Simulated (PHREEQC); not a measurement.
PHREEQC input (ion-association model, phreeqc.dat):

```
SOLUTION 1
  temp 65
  units mmol/kgw
  pH 7 charge
  N(5) 5.4
  Cu(2) 2.7
  S(6) 5.7
  B 0.2
  Cl 0.34
END
```

Output (species under 1e-10 mol/kgw left out):

```
Initial solution 1.

-----------------------------Solution composition------------------------------

	Elements           Molality       Moles

	B                 2.000e-04   2.000e-04
	Cl                3.400e-04   3.400e-04
	Cu(2)             2.700e-03   2.700e-03
	N(5)              5.400e-03   5.400e-03
	S(6)              5.700e-03   5.700e-03

----------------------------Description of solution----------------------------

                                       pH  =   2.112      Charge balance
                                       pe  =   4.000
    Specific Conductance (µS/cm,  65°C)  = 7764
                        Density (g/cm³)  =   0.98133
                               Volume (L)  =   1.02014
                        Activity of water  =   1.000
                 Ionic strength (mol/kgw)  =   1.773e-02
                       Mass of water (kg)  =   1.000e+00
                 Total alkalinity (eq/kg)  =  -1.174e-02
                       Temperature (°C)  =  65.00
                  Electrical balance (eq)  =  -1.093e-13
 Percent error, 100*(Cat-|An|)/(Cat+|An|)  =  -0.00
                               Iterations  =   9
                                  Total H  = 1.110248e+02
                                  Total O  = 5.554582e+01

----------------------------Distribution of species----------------------------

                                               Log       Log       Log    mole V
   Species          Molality    Activity  Molality  Activity     Gamma  cm³/mol

   H+              8.727e-03   7.735e-03    -2.059    -2.112    -0.052      0.00
   H2O             5.551e+01   9.996e-01     1.744    -0.000     0.000     18.37
B             2.000e-04
   H3BO3           2.000e-04   2.008e-04    -3.699    -3.697     0.002     41.26
Cl            3.400e-04
   Cl-             3.333e-04   2.884e-04    -3.477    -3.540    -0.063     18.06
   CuCl+           6.652e-06   5.763e-06    -5.177    -5.239    -0.062     -5.79
   CuCl2           1.301e-09   1.307e-09    -8.886    -8.884     0.002     60.47
Cu(2)         2.700e-03
   Cu+2            2.252e-03   1.320e-03    -2.647    -2.879    -0.232    -27.23
   CuSO4           4.416e-04   4.434e-04    -3.355    -3.353     0.002     16.25
   CuCl+           6.652e-06   5.763e-06    -5.177    -5.239    -0.062     -5.79
   CuOH+           1.970e-09   1.706e-09    -8.706    -8.768    -0.062     (0)
   CuCl2           1.301e-09   1.307e-09    -8.886    -8.884     0.002     60.47
N(5)          5.400e-03
   NO3-            5.400e-03   4.651e-03    -2.268    -2.332    -0.065     31.87
S(6)          5.700e-03
   HSO4-           3.013e-03   2.612e-03    -2.521    -2.583    -0.062     41.53
   SO4-2           2.246e-03   1.289e-03    -2.649    -2.890    -0.241     16.40
   CuSO4           4.416e-04   4.434e-04    -3.355    -3.353     0.002     16.25

------------------------------Saturation indices-------------------------------

  Phase               SI** log IAP   log K(338 K,   1 atm)

  H2(g)           -12.39    -15.53   -3.14  H2
  H2O(g)           -0.61     -0.00    0.61  H2O
  O2(g)           -46.87    -49.95   -3.08  O2

**For a gas, SI = log10(fugacity). Fugacity = pressure * phi / 1 atm.
  For ideal gases, phi = 1.
```

Precipitation was switched off in this run. At this temperature some constants are extrapolated from 25 °C, and those without enthalpy data are left unchanged. Rows of some solids may be left out of the saturation table. The pe isn't typed and stays at its default of 4, so the indices of metals, sulfur and redox gases mean little. Solids whose constants lack an enthalpy keep their 25 °C log K in the table.
